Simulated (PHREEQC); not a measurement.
H3BO3 is added in steps, without added water, to 1 kg of water holding 0.051 mol/kgw HF, 0.015 mol/kgw NH4F, 1.4e-05 mol/kgw H4SiO4 and 0.21 mol/kgw H2SO4, at 25 °C. O2 is buffered at 0.21 atm. No CO2 enters from the air. The run lets SiO2(a) precipitate or redissolve, and no other solid.

Base run: PHREEQC, ion-association model, wateq4f.dat. Each further column changes one thing. The table gives pH.

```
H3BO3 added (mol)  base  HF replaced by HBF4 at the same molality  NH4F left out  H2SO4 left out  no solid may form
-----------------  ----  ----------------------------------------  -------------  --------------  -----------------
0                  0.75                                      0.67           0.73            2.70               0.75
0.042              0.73                                      0.67           0.71             ___               0.73
0.063              0.73                                      0.67           0.71             ___               0.73
0.105              0.73                                      0.67           0.71            2.55               0.73
0.147              0.73                                      0.67           0.71             ___               0.73
0.168              0.73                                      0.67           0.71             ___               0.73
0.21               0.73                                      0.67           0.71            2.49               0.73
0.252              0.73                                      0.67           0.71            2.48               0.73
0.273              0.73                                      0.67           0.71             ___               0.73
0.315              0.73                                      0.67           0.71             ___               0.73
0.357              0.73                                      0.67           0.71            2.45               0.73
0.378              0.73                                      0.67           0.71            2.44               0.73
0.42               0.73                                      0.67           0.71             ___               0.73
```

Problem. Fill in the missing entries.

Solution. 
- 0.042, H2SO4 left out: 2.63
- 0.063, H2SO4 left out: 2.59
- 0.147, H2SO4 left out: 2.52
- 0.168, H2SO4 left out: 2.51
- 0.273, H2SO4 left out: 2.47
- 0.315, H2SO4 left out: 2.46
- 0.42, H2SO4 left out: 2.43

wateq4f.dat counts part of the HF as a dimer, H2F2, which phreeqc.dat doesn't know; its constant is uncertain. SiF6-2 is the database's only silicon fluoride. Real BF4- forms and hydrolyses slowly; the run takes it at equilibrium.
